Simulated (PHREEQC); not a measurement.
Predominance of Fe at 10 °C: total Fe 2e-05 mol/kgw, in an inert sodium salt; pH is set by adding NaOH or an inert acid, and the ionic strength runs from 0.10 to 0.63 mol/kgw over the map. No CO2 enters from the air. The second axis is log10 of total S(6) in mol/kgw; Fe is present as Fe(3), under 0.21 atm of O2. Solids allowed: Goethite, Jarosite-Na. Others were left out.  Each point names the form that holds most of the Fe.

Equilibrium calculation in PHREEQC: ion-association model, wateq4f.dat.

Q: At log total S(6) = -1.9, how does the predominant form change with pH (grid from 1 to 13, step 0.75)?

A: FeSO4+ at pH 1 to 1.75; Goethite (solid) at pH 2.5 to 13.

Q: At log total S(6) = -2.23, how does the predominant form change with pH (grid from 1 to 13, step 0.75)?

A: Fe+3 at pH 1; FeSO4+ at pH 1.75; Goethite (solid) at pH 2.5 to 13.

Phases and species missing from the database can't appear, and slow reactions may keep a real system off this map. Constants without temperature data keep their 25 °C values here.
